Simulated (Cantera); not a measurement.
# Silicon carbide growth: CH₃SiH₃ + CH₄ + H₂

Feed: 1 mol CH₃SiH₃, a varied amount of CH₄, 24 mol H₂, held at 11000 Pa.

These are equilibrium values from Cantera (NASA tables, ideal gas, pure condensed phases), not measurements of a reactor. Candidate condensed phases: C, C₆H₆, C₇H₈, C₈H₁₈, Si, SiC; 87 gas species. The feed counts by its element totals alone. Kinetics and transport are ignored.

Stable condensed phases:

```
T in K \ n(CH₄) in mol
         0.017 0.033 0.061  0.11  0.22  0.41  0.76   1.4   2.7
   2048      A     A     B     B     B     B     B     B     B
   1973      A     A     B     B     B     B     B     B     B
   1898      A     B     B     B     B     B     B     B     B
   1823      B     B     B     B     B     B     B     B     B
   1748      B     B     B     B     B     B     B     B     B
   1673      B     B     B     B     B     B     B     B     B
   1598      B     B     B     B     B     B     B     B     B
   1523      B     B     B     B     B     B     B     B     B
   1448      B     B     B     B     B     B     B     B     B
   1373      B     B     B     B     B     B     B     B     B
   1298      A     B     B     B     B     B     B     B     B
   1223      A     A     B     B     B     B     B     B     B
   1148      A     A     A     B     B     B     B     B     B
```

A: SiC; B: C + SiC.
